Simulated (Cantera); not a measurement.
A closed system holds: 1 mol Ti(NMe2)4, 0.23 mol H2O, equilibrated at 0.133 bar.

Method: chemical equilibrium by Gibbs-energy minimisation in Cantera with the NASA 1993 tables (ideal gas, pure condensed phases). Candidate condensed phases: C, C6H6, C7H8, C8H18, H2O, Ti, TiC, TiN, TiO, TiO2, Ti2O3, Ti3O5, Ti4O7; 139 gas species. The feed counts by its element totals alone. TiN, TiC: taken at fixed stoichiometry. Condensed phases not in the tables: solid solutions among these carbides, nitrides and lower oxides. Kinetics and transport are ignored.

x: gas mole fraction; n: condensed amount in mol.

```json
[
 {"T (K)": "1123", "x H2": "0.873", "x N2": "0.108", "x CO": "0.0164", "x H": "1.09e-7", "x HCN": "9.18e-6", "n C(graphite)": "7.73", "n TiN(s)": "1.00", "n TiC(s)": "0"},
 {"T (K)": "1223", "x H2": "0.875", "x N2": "0.108", "x CO": "0.0165", "x H": "7.70e-7", "x HCN": "2.94e-5", "n C(graphite)": "7.75", "n TiN(s)": "1.00", "n TiC(s)": "0"},
 {"T (K)": "1323", "x H2": "0.875", "x N2": "0.107", "x CO": "0.0165", "x H": "4.06e-6", "x HCN": "7.86e-5", "n C(graphite)": "7.76", "n TiN(s)": "1.00", "n TiC(s)": "0"},
 {"T (K)": "1423", "x H2": "0.876", "x N2": "0.107", "x CO": "0.0165", "x H": "…", "x HCN": "…", "n C(graphite)": "7.76", "n TiN(s)": "1.00", "n TiC(s)": "0"},
 {"T (K)": "1523", "x H2": "0.876", "x N2": "0.107", "x CO": "0.0165", "x H": "…", "x HCN": "…", "n C(graphite)": "7.76", "n TiN(s)": "1.00", "n TiC(s)": "0"},
 {"T (K)": "1623", "x H2": "0.845", "x N2": "0.138", "x CO": "0.0159", "x H": "0.000174", "x HCN": "0.000804", "n C(graphite)": "6.76", "n TiN(s)": "0", "n TiC(s)": "1.00"},
 {"T (K)": "1723", "x H2": "0.844", "x N2": "0.138", "x CO": "0.0159", "x H": "0.000459", "x HCN": "0.00141", "n C(graphite)": "6.75", "n TiN(s)": "0", "n TiC(s)": "1.00"},
 {"T (K)": "1823", "x H2": "0.843", "x N2": "0.137", "x CO": "0.0159", "x H": "0.00109", "x HCN": "0.00233", "n C(graphite)": "6.73", "n TiN(s)": "0", "n TiC(s)": "1.00"},
 {"T (K)": "1923", "x H2": "0.841", "x N2": "0.136", "x CO": "0.0159", "x H": "0.00237", "x HCN": "0.00364", "n C(graphite)": "6.70", "n TiN(s)": "0", "n TiC(s)": "1.00"},
 {"T (K)": "2023", "x H2": "0.838", "x N2": "0.135", "x CO": "0.0159", "x H": "0.00476", "x HCN": "0.00543", "n C(graphite)": "6.66", "n TiN(s)": "0", "n TiC(s)": "1.00"},
 {"T (K)": "2123", "x H2": "0.832", "x N2": "0.134", "x CO": "0.0158", "x H": "0.00896", "x HCN": "0.00775", "n C(graphite)": "6.61", "n TiN(s)": "0", "n TiC(s)": "1.000"}
]
```

Problem. Some entries are withheld; supply them.

Solution. 
- 1523, x H: 5.92e-5
- 1523, x HCN: 0.000380
- 1423, x H: 1.70e-5
- 1423, x HCN: 0.000183
